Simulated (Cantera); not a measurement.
A perfectly stirred reactor is fed with C₂H₄ : O₂ : N₂ = 1 : 4.92 : 18.5 (molar parts), equivalence ratio 0.61, at 760 Torr; it is adiabatic with a 650 K inlet, and is followed from long to short residence time, starting on the burning branch (τ in s: 0.033, 0.016, 0.0074, 0.0035, 0.0017, 0.0008, 0.00038, 0.00018, 8.7e-05, 4.1e-05).

Detailed kinetics in Cantera: GRI-Mech 3.0 (53 species, 325 reactions). GRI-Mech 3.0 was tuned for natural gas; its chemistry of ethylene as a main component is partial and can be far from experiment.

What does this change do: N2 18.5 to 25 parts?


```
quantity                                                                          before                               after
------------------------------------------------  --------------------------------------  ----------------------------------
blow-out, bracketed by the residence times tried  burning at 41.0 µs, the shortest tried  burning at 87.0 µs, out at 41.0 µs
x(C₂H₄) at τ = 33.0 ms                                                           4.13e-6                             7.23e-6
x(O₂) at τ = 33.0 ms                                                              0.0783                              0.0621
x(CH₃) at τ = 33.0 ms                                                            3.97e-7                             5.65e-7
x(C₂H) at τ = 33.0 ms                                                            9.59e-9                             4.49e-9
x(CH₄) at τ = 33.0 ms                                                            5.70e-8                             7.99e-8
x(C₂H₄) at τ = 0.800 ms                                                          4.47e-5                             6.89e-5
x(O₂) at τ = 0.800 ms                                                             0.0814                              0.0655
x(CH₃) at τ = 0.800 ms                                                           5.70e-6                             7.23e-6
x(C₂H) at τ = 0.800 ms                                                           5.67e-8                             2.31e-8
x(CH₄) at τ = 0.800 ms                                                           5.23e-7                             1.38e-6
```

What does this change do: C2H4 1 to 0.75 parts?


```csv
quantity,before,after
"blow-out, bracketed by the residence times tried","burning at 41.0 µs, the shortest tried","burning at 87.0 µs, out at 41.0 µs"
x(C₂H₄) at τ = 33.0 ms,4.13e-6,8.08e-6
x(O₂) at τ = 33.0 ms,0.0783,0.110
x(CH₃) at τ = 33.0 ms,3.97e-7,5.74e-7
x(C₂H) at τ = 33.0 ms,9.59e-9,2.12e-9
x(CH₄) at τ = 33.0 ms,5.70e-8,7.69e-8
x(C₂H₄) at τ = 0.800 ms,4.47e-5,7.16e-5
x(O₂) at τ = 0.800 ms,0.0814,0.112
x(CH₃) at τ = 0.800 ms,5.70e-6,6.99e-6
x(C₂H) at τ = 0.800 ms,5.67e-8,1.04e-8
x(CH₄) at τ = 0.800 ms,5.23e-7,1.02e-6
```
